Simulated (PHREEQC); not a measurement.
PHREEQC input (ion-association model, phreeqc.dat):

```
SOLUTION 1
  temp 25
  units mol/kgw
  pH 7 charge
  Br 0.15
  Cl 0.005066
  Na 6.6e-05
  Cd 0.0025
END
```

Output (species under 1e-08 mol/kgw left out):

```
Initial solution 1.

-----------------------------Solution composition------------------------------

	Elements           Molality       Moles

	Br                1.500e-01   1.500e-01
	Cd                2.500e-03   2.500e-03
	Cl                5.066e-03   5.066e-03
	Na                6.600e-05   6.600e-05

----------------------------Description of solution----------------------------

                                       pH  =   0.916      Charge balance
                                       pe  =   4.000
    Specific Conductance (µS/cm,  25°C)  = 51634
                        Density (g/cm³)  =   1.00584
                               Volume (L)  =   1.00671
                        Activity of water  =   0.995
                 Ionic strength (mol/kgw)  =   1.524e-01
                       Mass of water (kg)  =   1.000e+00
                 Total alkalinity (eq/kg)  =  -1.500e-01
                       Temperature (°C)  =  25.00
                  Electrical balance (eq)  =   1.268e-11
 Percent error, 100*(Cat-|An|)/(Cat+|An|)  =   0.00
                               Iterations  =   8
                                  Total H  = 1.111624e+02
                                  Total O  = 5.550622e+01

----------------------------Distribution of species----------------------------

                                               Log       Log       Log    mole V
   Species          Molality    Activity  Molality  Activity     Gamma  cm³/mol

   H+              1.500e-01   1.212e-01    -0.824    -0.916    -0.092      0.00
   H2O             5.551e+01   9.948e-01     1.744    -0.002     0.000     18.07
Br            1.500e-01
   Br-             1.471e-01   1.056e-01    -0.832    -0.976    -0.144     24.88
   CdBr+           1.577e-03   1.197e-03    -2.802    -2.922    -0.120     (0)
   CdBr2           6.556e-04   6.790e-04    -3.183    -3.168     0.015     (0)
Cd            2.500e-03
   CdBr+           1.577e-03   1.197e-03    -2.802    -2.922    -0.120     (0)
   CdBr2           6.556e-04   6.790e-04    -3.183    -3.168     0.015     (0)
   Cd+2            2.310e-04   7.659e-05    -3.636    -4.116    -0.480    -17.97
   CdCl+           3.567e-05   2.707e-05    -4.448    -4.568    -0.120      7.20
   CdCl2           4.031e-07   4.175e-07    -6.395    -6.379     0.015     23.14
Cl            5.066e-03
   Cl-             5.030e-03   3.701e-03    -2.298    -2.432    -0.133     18.41
   CdCl+           3.567e-05   2.707e-05    -4.448    -4.568    -0.120      7.20
   CdCl2           4.031e-07   4.175e-07    -6.395    -6.379     0.015     23.14
Na            6.600e-05
   Na+             6.600e-05   5.027e-05    -4.180    -4.299    -0.118     -1.00

------------------------------Saturation indices-------------------------------

  Phase               SI** log IAP   log K(298 K,   1 atm)

  Cd(OH)2         -15.94     -2.29   13.65  Cd(OH)2
  H2(g)            -9.88    -12.98   -3.10  H2
  H2O(g)           -1.51     -0.00    1.50  H2O
  Halite           -8.30     -6.73    1.57  NaCl
  O2(g)           -63.53    -66.42   -2.89  O2

**For a gas, SI = log10(fugacity). Fugacity = pressure * phi / 1 atm.
  For ideal gases, phi = 1.
```

This is a speciation only: nothing precipitates in the calculation. Complexes and solids missing from the database can't appear. Rows of some solids may be left out of the saturation table. The pe isn't typed and stays at its default of 4, so the indices of metals, sulfur and redox gases mean little.
